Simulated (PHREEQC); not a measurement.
Part of a PHREEQC output (ion-association model, wateq4f.dat) (species under 1e-09 mol/kgw left out):

```
Initial solution 1.

-----------------------------Solution composition------------------------------

	Elements           Molality       Moles

	C(4)              3.357e-04   3.357e-04  Equilibrium with CO2(g)
	F                 8.440e-02   8.440e-02
	N(-3)             3.780e-02   3.780e-02
	P                 5.000e-02   5.000e-02
	S(6)              1.100e-02   1.100e-02
	Si                4.400e-03   4.400e-03

----------------------------Description of solution----------------------------

                                       pH  =   1.931      Charge balance
                                       pe  =   4.000
                        Activity of water  =   0.997
                 Ionic strength (mol/kgw)  =   6.088e-02
                       Mass of water (kg)  =   1.000e+00
                 Total alkalinity (eq/kg)  =  -1.186e-01
                       Total CO2 (mol/kg)  =   3.357e-04
                       Temperature (°C)  =  25.00
                  Electrical balance (eq)  =  -2.333e-11
 Percent error, 100*(Cat-|An|)/(Cat+|An|)  =  -0.00
                               Iterations  =  10
                                  Total H  = 1.113646e+02
                                  Total O  = 5.575089e+01

----------------------------Distribution of species----------------------------

                                               Log       Log       Log    mole V
   Species          Molality    Activity  Molality  Activity     Gamma  cm³/mol

   H+              1.387e-02   1.173e-02    -1.858    -1.931    -0.073      0.00
   H2O             5.551e+01   9.971e-01     1.744    -0.001     0.000     18.07
C(4)          3.357e-04
   CO2             3.357e-04   3.405e-04    -3.474    -3.468     0.006     (0)
   HCO3-           1.574e-08   1.287e-08    -7.803    -7.890    -0.088     (0)
F             8.440e-02
   HF              4.369e-02   4.430e-02    -1.360    -1.354     0.006     (0)
   H2F2            5.043e-03   5.115e-03    -2.297    -2.291     0.006     (0)
   SiF6-2          4.400e-03   1.929e-03    -2.357    -2.715    -0.358     (0)
   F-              3.155e-03   2.518e-03    -2.501    -2.599    -0.098     (0)
   HF2-            5.363e-04   4.280e-04    -3.271    -3.369    -0.098     (0)
N(-3)         3.780e-02
   NH4+            3.656e-02   2.961e-02    -1.437    -1.529    -0.092     (0)
   NH4SO4-         1.236e-03   1.005e-03    -2.908    -2.998    -0.090     (0)
   NH3             1.438e-09   1.438e-09    -8.842    -8.842     0.000     (0)
P             5.000e-02
   H3PO4           2.910e-02   2.951e-02    -1.536    -1.530     0.006     (0)
   H2PO4-          2.090e-02   1.708e-02    -1.680    -1.767    -0.088     (0)
   HPO4-2          2.062e-07   9.040e-08    -6.686    -7.044    -0.358     (0)
S(6)          1.100e-02
   SO4-2           6.047e-03   2.636e-03    -2.218    -2.579    -0.361     (0)
   HSO4-           3.718e-03   3.006e-03    -2.430    -2.522    -0.092     (0)
   NH4SO4-         1.236e-03   1.005e-03    -2.908    -2.998    -0.090     (0)
Si            4.400e-03
   SiF6-2          4.400e-03   1.929e-03    -2.357    -2.715    -0.358     (0)

------------------------------Saturation indices-------------------------------

  Phase               SI** log IAP   log K(298 K,   1 atm)

  Chalcedony       -6.03     -9.58   -3.55  SiO2
  CO2(g)           -2.00     -3.47   -1.47  CO2
  Cristobalite     -5.99     -9.58   -3.59  SiO2
  H2(g)           -11.86    -15.01   -3.15  H2
  H2O(g)           -1.51     -0.00    1.51  H2O
  NH3(g)          -10.61     -8.84    1.77  NH3
  O2(g)           -59.47    -62.36   -2.89  O2
  Quartz           -5.60     -9.58   -3.98  SiO2
  Silicagel        -6.56     -9.58   -3.02  SiO2
  SiO2(a)          -6.87     -9.58   -2.71  SiO2

**For a gas, SI = log10(fugacity). Fugacity = pressure * phi / 1 atm.
  For ideal gases, phi = 1.
```

### Question
What share of the N does its main species hold, and what mean charge does dissolved N carry?

### Answer
NH4+ holds 97 % of the N; over all its species the charge per N is 0.93.

This is a speciation only: nothing precipitates in the calculation. wateq4f.dat counts part of the HF as a dimer, H2F2, which phreeqc.dat doesn't know; its constant is uncertain. H3PO4, which wateq4f.dat lacks, is added to it with the constant of phreeqc.dat. SiF6-2 is the database's only silicon fluoride. Rows of some solids may be left out of the saturation table. The pe isn't typed and stays at its default of 4, so the indices of metals, sulfur and redox gases mean little.
